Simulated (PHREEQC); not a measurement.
Part of a PHREEQC output (ion-association model, wateq4f.dat) (species under 1e-09 mol/kgw left out):

```
Initial solution 1.

-----------------------------Solution composition------------------------------

	Elements           Molality       Moles

	Cl                8.500e-02   8.500e-02
	N(5)              1.320e-01   1.320e-01
	Na                8.500e-02   8.500e-02
	Ni                6.600e-02   6.600e-02

----------------------------Description of solution----------------------------

                                       pH  =   5.189      Charge balance
                                       pe  =   4.000
                        Activity of water  =   0.994
                 Ionic strength (mol/kgw)  =   2.756e-01
                       Mass of water (kg)  =   1.000e+00
                 Total alkalinity (eq/kg)  =   1.116e-11
                       Temperature (°C)  =  72.00
                  Electrical balance (eq)  =   1.248e-09
 Percent error, 100*(Cat-|An|)/(Cat+|An|)  =   0.00
                               Iterations  =   6
                                  Total H  = 1.110125e+02
                                  Total O  = 5.590223e+01

----------------------------Distribution of species----------------------------

                                               Log       Log       Log    mole V
   Species          Molality    Activity  Molality  Activity     Gamma  cm³/mol

   H+              8.401e-06   6.467e-06    -5.076    -5.189    -0.114      0.00
   OH-             3.962e-08   2.606e-08    -7.402    -7.584    -0.182     (0)
   H2O             5.551e+01   9.938e-01     1.744    -0.003     0.000     18.45
Cl            8.500e-02
   Cl-             8.112e-02   5.388e-02    -1.091    -1.269    -0.178     (0)
   NiCl+           3.072e-03   2.192e-03    -2.513    -2.659    -0.147     (0)
   NiCl2           4.024e-04   4.288e-04    -3.395    -3.368     0.028     (0)
N(5)          1.320e-01
   NO3-            1.320e-01   8.477e-02    -0.879    -1.072    -0.192     (0)
Na            8.500e-02
   Na+             8.500e-02   5.993e-02    -1.071    -1.222    -0.152     (0)
Ni            6.600e-02
   Ni+2            6.252e-02   1.620e-02    -1.204    -1.791    -0.587     (0)
   NiCl+           3.072e-03   2.192e-03    -2.513    -2.659    -0.147     (0)
   NiCl2           4.024e-04   4.288e-04    -3.395    -3.368     0.028     (0)
   NiOH+           8.362e-06   5.965e-06    -5.078    -5.224    -0.147     (0)

------------------------------Saturation indices-------------------------------

  Phase               SI** log IAP   log K(345 K,   1 atm)

  Bunsenite        -1.48      8.59   10.06  NiO
  H2(g)           -18.38    -21.70   -3.33  H2
  H2O(g)           -0.46     -0.00    0.46  H2O
  Halite           -4.16     -2.49    1.67  NaCl
  Ni(OH)2          -5.26      8.58   13.84  Ni(OH)2
  O2(g)           -32.78    -35.87   -3.09  O2

**For a gas, SI = log10(fugacity). Fugacity = pressure * phi / 1 atm.
  For ideal gases, phi = 1.
```

**Question.** What share of the Ni does its main species hold, and what mean charge does dissolved Ni carry?

**Answer.** Ni+2 holds 95 % of the Ni; over all its species the charge per Ni is 1.94.

This is a speciation only: nothing precipitates in the calculation. Away from 25 °C the constants follow the database's enthalpies or fits; those with neither stay at their 25 °C values. Rows of some solids may be left out of the saturation table. The pe isn't typed and stays at its default of 4, so the indices of metals, sulfur and redox gases mean little. Solids whose constants lack an enthalpy keep their 25 °C log K in the table.
